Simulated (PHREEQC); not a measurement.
Part of a PHREEQC output (ion-association model, wateq4f.dat) (species under 1e-09 mol/kgw left out):

```
Initial solution 1.

-----------------------------Solution composition------------------------------

	Elements           Molality       Moles

	Cl                4.919e-02   4.919e-02
	Fe(3)             6.500e-05   6.500e-05
	Se(6)             8.600e-02   8.600e-02

----------------------------Description of solution----------------------------

                                       pH  =   0.887      Charge balance
                                       pe  =   4.000
                        Activity of water  =   0.995
                 Ionic strength (mol/kgw)  =   1.895e-01
                       Mass of water (kg)  =   1.000e+00
                 Total alkalinity (eq/kg)  =  -2.211e-01
                       Temperature (°C)  =  20.00
                  Electrical balance (eq)  =  -3.469e-17
 Percent error, 100*(Cat-|An|)/(Cat+|An|)  =  -0.00
                               Iterations  =  14
                                  Total H  = 1.112334e+02
                                  Total O  = 5.585022e+01

----------------------------Distribution of species----------------------------

                                               Log       Log       Log    mole V
   Species          Molality    Activity  Molality  Activity     Gamma  cm³/mol

   H+              1.621e-01   1.298e-01    -0.790    -0.887    -0.096      0.00
   H2O             5.551e+01   9.949e-01     1.744    -0.002     0.000     18.05
Cl            4.919e-02
   Cl-             4.917e-02   3.530e-02    -1.308    -1.452    -0.144     (0)
   FeCl+2          1.803e-05   5.522e-06    -4.744    -5.258    -0.514     (0)
   FeCl2+          1.363e-06   1.023e-06    -5.865    -5.990    -0.125     (0)
   FeCl3           3.457e-09   3.611e-09    -8.461    -8.442     0.019     (0)
Fe(3)         6.500e-05
   Fe+3            4.487e-05   6.087e-06    -4.348    -5.216    -0.868     (0)
   FeCl+2          1.803e-05   5.522e-06    -4.744    -5.258    -0.514     (0)
   FeCl2+          1.363e-06   1.023e-06    -5.865    -5.990    -0.125     (0)
   FeOH+2          7.292e-07   2.233e-07    -6.137    -6.651    -0.514     (0)
   FeCl3           3.457e-09   3.611e-09    -8.461    -8.442     0.019     (0)
Se(6)         8.600e-02
   HSeO4-          5.894e-02   4.423e-02    -1.230    -1.354    -0.125     (0)
   SeO4-2          2.706e-02   8.587e-03    -1.568    -2.066    -0.499     (0)

------------------------------Saturation indices-------------------------------

  Phase               SI** log IAP   log K(293 K,   1 atm)

  Fe(OH)2.7Cl.3    -0.22     -3.26   -3.04  Fe(OH)2.7Cl0.3
  Fe(OH)3(a)       -7.45     -2.56    4.89  Fe(OH)3
  Goethite         -1.74     -2.56   -0.82  FeOOH
  H2(g)            -9.77    -12.90   -3.13  H2
  H2O(g)           -1.64     -0.00    1.64  H2O
  Hematite         -1.50     -5.12   -3.62  Fe2O3
  Maghemite       -11.50     -5.12    6.39  Fe2O3
  O2(g)           -65.37    -68.22   -2.85  O2

**For a gas, SI = log10(fugacity). Fugacity = pressure * phi / 1 atm.
  For ideal gases, phi = 1.
```

Task: What share of the Se does its main species hold, and what mean charge does dissolved Se carry?

Result: HSeO4- holds 69 % of the Se; over all its species the charge per Se is -1.31.

This is a speciation only: nothing precipitates in the calculation. Complexes and solids missing from the database can't appear. Rows of some solids may be left out of the saturation table. The pe isn't typed and stays at its default of 4, so the indices of metals, sulfur and redox gases mean little.
